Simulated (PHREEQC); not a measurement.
PHREEQC input (ion-association model, phreeqc.dat):

```
SOLUTION 1
  temp 25
  units mmol/kgw
  pH 7 charge
  S(6) 29.17
  Cu(2) 0.36
  Cl 0.38
END
```

Output (species under 1e-10 mol/kgw left out):

```
Initial solution 1.

-----------------------------Solution composition------------------------------

	Elements           Molality       Moles

	Cl                3.800e-04   3.800e-04
	Cu(2)             3.600e-04   3.600e-04
	S(6)              2.917e-02   2.917e-02

----------------------------Description of solution----------------------------

                                       pH  =   1.475      Charge balance
                                       pe  =   4.000
    Specific Conductance (µS/cm,  25°C)  = 14045
                        Density (g/cm³)  =   0.99902
                               Volume (L)  =   1.00388
                        Activity of water  =   0.999
                 Ionic strength (mol/kgw)  =   5.023e-02
                       Mass of water (kg)  =   1.000e+00
                 Total alkalinity (eq/kg)  =  -5.800e-02
                       Temperature (°C)  =  25.00
                  Electrical balance (eq)  =   4.368e-13
 Percent error, 100*(Cat-|An|)/(Cat+|An|)  =   0.00
                               Iterations  =   9
                                  Total H  = 1.110704e+02
                                  Total O  = 5.562290e+01

----------------------------Distribution of species----------------------------

                                               Log       Log       Log    mole V
   Species          Molality    Activity  Molality  Activity     Gamma  cm³/mol

   H+              3.922e-02   3.348e-02    -1.407    -1.475    -0.069      0.00
   H2O             5.551e+01   9.988e-01     1.744    -0.001     0.000     18.07
Cl            3.800e-04
   Cl-             3.799e-04   3.092e-04    -3.420    -3.510    -0.089     18.25
   CuCl+           1.211e-07   9.880e-08    -6.917    -7.005    -0.088      0.83
Cu(2)         3.600e-04
   Cu+2            2.464e-04   1.187e-04    -3.608    -3.926    -0.317    -26.12
   CuSO4           1.135e-04   1.148e-04    -3.945    -3.940     0.005     13.09
   CuCl+           1.211e-07   9.880e-08    -6.917    -7.005    -0.088      0.83
S(6)          2.917e-02
   HSO4-           1.878e-02   1.542e-02    -1.726    -1.812    -0.086     40.45
   SO4-2           1.027e-02   4.737e-03    -1.988    -2.324    -0.336     15.24
   CuSO4           1.135e-04   1.148e-04    -3.945    -3.940     0.005     13.09

------------------------------Saturation indices-------------------------------

  Phase               SI** log IAP   log K(298 K,   1 atm)

  H2(g)           -11.00    -14.10   -3.10  H2
  H2O(g)           -1.50     -0.00    1.50  H2O
  O2(g)           -61.29    -64.18   -2.89  O2

**For a gas, SI = log10(fugacity). Fugacity = pressure * phi / 1 atm.
  For ideal gases, phi = 1.
```

This is a speciation only: nothing precipitates in the calculation. Rows of some solids may be left out of the saturation table. The pe isn't typed and stays at its default of 4, so the indices of metals, sulfur and redox gases mean little.
